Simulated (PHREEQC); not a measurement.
Part of a PHREEQC output (ion-association model, wateq4f.dat) (species under 1e-09 mol/kgw left out):

```
Initial solution 1.

-----------------------------Solution composition------------------------------

	Elements           Molality       Moles

	F                 4.600e-05   4.600e-05
	Na                4.600e-05   4.600e-05
	S(6)              1.700e-02   1.700e-02
	Zn                1.700e-02   1.700e-02

----------------------------Description of solution----------------------------

                                       pH  =   5.701      Charge balance
                                       pe  =   4.000
                        Activity of water  =   1.000
                 Ionic strength (mol/kgw)  =   4.215e-02
                       Mass of water (kg)  =   1.000e+00
                 Total alkalinity (eq/kg)  =  -9.508e-16
                       Temperature (°C)  =  25.00
                  Electrical balance (eq)  =   3.214e-12
 Percent error, 100*(Cat-|An|)/(Cat+|An|)  =   0.00
                               Iterations  =   6
                                  Total H  = 1.110124e+02
                                  Total O  = 5.557422e+01

----------------------------Distribution of species----------------------------

                                               Log       Log       Log    mole V
   Species          Molality    Activity  Molality  Activity     Gamma  cm³/mol

   H+              2.313e-06   1.991e-06    -5.636    -5.701    -0.065      0.00
   OH-             6.109e-09   5.026e-09    -8.214    -8.299    -0.085     (0)
   H2O             5.551e+01   9.995e-01     1.744    -0.000     0.000     18.07
F             4.600e-05
   F-              4.273e-05   3.516e-05    -4.369    -4.454    -0.085     (0)
   ZnF+            3.165e-06   2.630e-06    -5.500    -5.580    -0.080     (0)
   HF              1.040e-07   1.050e-07    -6.983    -6.979     0.004     (0)
Na            4.600e-05
   Na+             4.491e-05   3.742e-05    -4.348    -4.427    -0.079     (0)
   NaSO4-          1.087e-06   9.107e-07    -5.964    -6.041    -0.077     (0)
S(6)          1.700e-02
   SO4-2           1.003e-02   4.856e-03    -1.999    -2.314    -0.315     (0)
   ZnSO4           5.971e-03   6.029e-03    -2.224    -2.220     0.004     (0)
   Zn(SO4)2-2      4.992e-04   2.380e-04    -3.302    -3.623    -0.322     (0)
   HSO4-           1.131e-06   9.400e-07    -5.947    -6.027    -0.080     (0)
   NaSO4-          1.087e-06   9.107e-07    -5.964    -6.041    -0.077     (0)
Zn            1.700e-02
   Zn+2            1.052e-02   5.296e-03    -1.978    -2.276    -0.298     (0)
   ZnSO4           5.971e-03   6.029e-03    -2.224    -2.220     0.004     (0)
   Zn(SO4)2-2      4.992e-04   2.380e-04    -3.302    -3.623    -0.322     (0)
   ZnOH+           3.509e-06   2.916e-06    -5.455    -5.535    -0.080     (0)
   ZnF+            3.165e-06   2.630e-06    -5.500    -5.580    -0.080     (0)
   Zn(OH)2         1.664e-08   1.681e-08    -7.779    -7.775     0.004     (0)

------------------------------Saturation indices-------------------------------

  Phase               SI** log IAP   log K(298 K,   1 atm)

  Bianchite        -2.83     -4.59   -1.76  ZnSO4:6H2O
  Goslarite        -2.63     -4.59   -1.96  ZnSO4:7H2O
  H2(g)           -19.40    -22.55   -3.15  H2
  H2O(g)           -1.51     -0.00    1.51  H2O
  Mirabilite      -10.06    -11.17   -1.11  Na2SO4:10H2O
  O2(g)           -44.38    -47.28   -2.89  O2
  Thenardite      -10.99    -11.17   -0.18  Na2SO4
  Zincite(c)       -2.01      9.13   11.14  ZnO
  Zincosite        -7.60     -4.59    3.01  ZnSO4
  Zn(OH)2-a        -3.32      9.13   12.45  Zn(OH)2
  Zn(OH)2-b        -2.62      9.13   11.75  Zn(OH)2
  Zn(OH)2-c        -3.07      9.13   12.20  Zn(OH)2
  Zn(OH)2-e        -2.37      9.13   11.50  Zn(OH)2
  Zn(OH)2-g        -2.58      9.13   11.71  Zn(OH)2
  Zn2(OH)2SO4      -2.96      4.54    7.50  Zn2(OH)2SO4
  Zn3O(SO4)2      -19.07     -0.05   19.02  ZnO:2ZnSO4
  Zn4(OH)6SO4      -5.61     22.79   28.40  Zn4(OH)6SO4
  ZnF2             -9.66    -11.18   -1.52  ZnF2
  ZnMetal         -36.03    -10.28   25.76  Zn
  ZnO(a)           -2.18      9.13   11.31  ZnO
  ZnSO4:H2O        -4.02     -4.59   -0.57  ZnSO4:H2O

**For a gas, SI = log10(fugacity). Fugacity = pressure * phi / 1 atm.
  For ideal gases, phi = 1.
```

**Question.** What share of the Na does its main species hold, and what mean charge does dissolved Na carry?

**Answer.** Na+ holds 98 % of the Na; over all its species the charge per Na is 0.95.

This is a speciation only: nothing precipitates in the calculation. Species that the database lacks are ignored. Rows of some solids may be left out of the saturation table. The pe isn't typed and stays at its default of 4, so the indices of metals, sulfur and redox gases mean little.
